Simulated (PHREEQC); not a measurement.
0.02 g of hydrous ferric oxide (600 m²/g; 0.2 weak and 0.005 strong sites per Fe, Dzombak-Morel constants, diffuse double layer) in 1 kg of water with 0.1 mol/kgw of an inert sodium salt and 2.6e-07 mol NaAsO2, at 25 °C; the pH is set by adding NaOH or the inert anion's acid. The system is closed to oxygen. The system is closed to CO2. Nothing may precipitate in this run.

The series has 17 steps of pH, from 3 to 9.

The numbers come from PHREEQC with the ion-association model, wateq4f.dat.

Near which pH is half of the As sorbed, and on which side is more sorbed?

Near pH 3.7, with more sorbed at higher pH.

Complexes and solids missing from the database can't appear. The oxide is taken as insoluble; below pH 4 it would dissolve.
